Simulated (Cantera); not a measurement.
Standard-state values (1 bar) from the NASA 1993 polynomials, evaluated with Cantera. Values are per mole of reaction as written; species without (g) are pure solids or liquids, kept so even where they would boil at 1 bar.

**Question.** Between 375 and 750 K, where is each reaction favourable under standard conditions?
- 2 TiCl3(g) + 2 NH4Cl = 8 HCl(g) + N2(g) + 2 Ti

**Answer.** 
- 2 TiCl3(g) + 2 NH4Cl = 8 HCl(g) + N2(g) + 2 Ti: ΔG° is 623 kJ at 375 K and 289 kJ at 750 K; it stays positive (K < 1). ΔH° is 942 kJ and ΔS° 870 J/K at 750 K.
